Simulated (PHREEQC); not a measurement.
Part of a PHREEQC output (ion-association model, phreeqc.dat) (species under 1e-09 mol/kgw left out):

```
Initial solution 1.

-----------------------------Solution composition------------------------------

	Elements           Molality       Moles

	C(4)              1.400e-03   1.400e-03
	Mg                1.100e-02   1.100e-02
	Mn(2)             1.100e-02   1.100e-02
	Na                6.340e-02   6.340e-02
	S(6)              5.300e-02   5.300e-02

----------------------------Description of solution----------------------------

                                       pH  =   7.120      Charge balance
                                       pe  =   4.000
    Specific Conductance (µS/cm,  55°C)  = 12188
                        Density (g/cm³)  =   0.99242
                               Volume (L)  =   1.01520
                        Activity of water  =   0.998
                 Ionic strength (mol/kgw)  =   1.204e-01
                       Mass of water (kg)  =   1.000e+00
                 Total alkalinity (eq/kg)  =   1.400e-03
                       Total CO2 (mol/kg)  =   1.400e-03
                       Temperature (°C)  =  55.00
                  Electrical balance (eq)  =  -2.776e-17
 Percent error, 100*(Cat-|An|)/(Cat+|An|)  =  -0.00
                               Iterations  =  10
                                  Total H  = 1.110136e+02
                                  Total O  = 5.572232e+01

----------------------------Distribution of species----------------------------

                                               Log       Log       Log    mole V
   Species          Molality    Activity  Molality  Activity     Gamma  cm³/mol

   OH-             1.308e-06   9.620e-07    -5.883    -6.017    -0.133     -3.33
   H+              9.381e-08   7.593e-08    -7.028    -7.120    -0.092      0.00
   H2O             5.551e+01   9.979e-01     1.744    -0.001     0.000     18.28
C(4)          1.400e-03
   HCO3-           9.983e-04   7.655e-04    -3.001    -3.116    -0.115     26.37
   MnHCO3+         1.554e-04   1.182e-04    -3.809    -3.927    -0.119     (0)
   CO2             1.095e-04   1.126e-04    -3.961    -3.949     0.012     35.92
   MnCO3           9.397e-05   9.661e-05    -4.027    -4.015     0.012     (0)
   MgHCO3+         2.009e-05   1.496e-05    -4.697    -4.825    -0.128      6.13
   NaHCO3          1.622e-05   1.668e-05    -4.790    -4.778     0.012      1.80
   NaCO3-          3.078e-06   2.337e-06    -5.512    -5.631    -0.120      1.02
   CO3-2           2.031e-06   7.021e-07    -5.692    -6.154    -0.461     -4.22
   MgCO3           1.392e-06   1.432e-06    -5.856    -5.844     0.012    -17.10
Mg            1.100e-02
   MgSO4           7.316e-03   7.521e-03    -2.136    -2.124     0.012      6.63
   Mg+2            3.662e-03   1.348e-03    -2.436    -2.870    -0.434    -22.02
   MgHCO3+         2.009e-05   1.496e-05    -4.697    -4.825    -0.128      6.13
   MgCO3           1.392e-06   1.432e-06    -5.856    -5.844     0.012    -17.10
   MgOH+           9.644e-07   7.539e-07    -6.016    -6.123    -0.107     (0)
Mn(2)         1.100e-02
   MnSO4           5.945e-03   6.112e-03    -2.226    -2.214     0.012     13.27
   Mn+2            4.798e-03   1.732e-03    -2.319    -2.761    -0.442    -18.03
   MnHCO3+         1.554e-04   1.182e-04    -3.809    -3.927    -0.119     (0)
   MnCO3           9.397e-05   9.661e-05    -4.027    -4.015     0.012     (0)
   MnOH+           7.096e-06   5.399e-06    -5.149    -5.268    -0.119     (0)
Na            6.340e-02
   Na+             5.924e-02   4.520e-02    -1.227    -1.345    -0.117     -0.00
   NaSO4-          4.143e-03   3.176e-03    -2.383    -2.498    -0.115     15.06
   NaHCO3          1.622e-05   1.668e-05    -4.790    -4.778     0.012      1.80
   NaCO3-          3.078e-06   2.337e-06    -5.512    -5.631    -0.120      1.02
S(6)          5.300e-02
   SO4-2           3.560e-02   1.180e-02    -1.449    -1.928    -0.480     17.65
   MgSO4           7.316e-03   7.521e-03    -2.136    -2.124     0.012      6.63
   MnSO4           5.945e-03   6.112e-03    -2.226    -2.214     0.012     13.27
   NaSO4-          4.143e-03   3.176e-03    -2.383    -2.498    -0.115     15.06
   HSO4-           2.366e-07   1.797e-07    -6.626    -6.746    -0.120     41.71

------------------------------Saturation indices-------------------------------

  Phase               SI** log IAP   log K(328 K,   1 atm)

  CO2(g)           -2.20     -3.95   -1.75  CO2
  H2(g)           -22.37    -25.51   -3.14  H2
  H2O(g)           -0.81     -0.00    0.81  H2O
  Hausmannite       2.38     56.67   54.29  Mn3O4
  Manganite        -2.74     22.60   25.34  MnOOH
  O2(g)           -29.52    -32.57   -3.05  O2
  Pyrochroite      -3.72     11.48   15.20  Mn(OH)2
  Pyrolusite       -3.30     33.71   37.02  MnO2:H2O
  Rhodochrosite     2.31     -8.91  -11.23  MnCO3

**For a gas, SI = log10(fugacity). Fugacity = pressure * phi / 1 atm.
  For ideal gases, phi = 1.
```

**Question.** What share of the Mg does its main species hold, and what mean charge does dissolved Mg carry?

**Answer.** MgSO4 holds 67 % of the Mg; over all its species the charge per Mg is 0.67.

Precipitation was switched off in this run. Examples of supersaturated solids here: Rhodochrosite. Others may be too. Species that the database lacks are ignored. At this temperature some constants are extrapolated from 25 °C, and those without enthalpy data are left unchanged. Rows of some solids may be left out of the saturation table. The pe isn't typed and stays at its default of 4, so the indices of metals, sulfur and redox gases mean little. Solids whose constants lack an enthalpy keep their 25 °C log K in the table.
